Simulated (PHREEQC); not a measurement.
1.7 mol of Quartz (SiO2) reacts with 1 kg of water at 25 °C by the database's rate law, with 1.4 m² per mol, salt factor 1. Oxygen is held at 0.21 atm. The system is closed to CO2. Nothing may precipitate in this run.

Model: ion-association model, phreeqc.dat, run in PHREEQC.

| time (s) | pH | dissolved Si (mol/kgw) | SI of Quartz |
|---|---|---|---|
| 400000 | 7.00 | 1.93e-8 | -3.73 |
| 634000 | 7.00 | 3.07e-8 | -3.53 |
| 1000000 | 7.00 | 4.83e-8 | -3.34 |
| 2520000 | 7.00 | 1.22e-7 | -2.93 |
| 4000000 | 7.00 | 1.93e-7 | -2.73 |
| 6340000 | 7.00 | 3.06e-7 | -2.53 |
| 1.59e7 | 6.99 | 7.66e-7 | -2.14 |
| 2.52e7 | 6.99 | 1.21e-6 | -1.94 |
| 4.00e7 | 6.99 | 1.92e-6 | -1.74 |
| 6.34e7 | 6.99 | 3.02e-6 | -1.54 |
| 1.00e8 | 6.98 | 4.72e-6 | -1.35 |
| 2.52e8 | 6.96 | 1.15e-5 | -0.96 |
| 4.00e8 | 6.95 | 1.77e-5 | -0.77 |

Complexes and solids missing from the database can't appear.
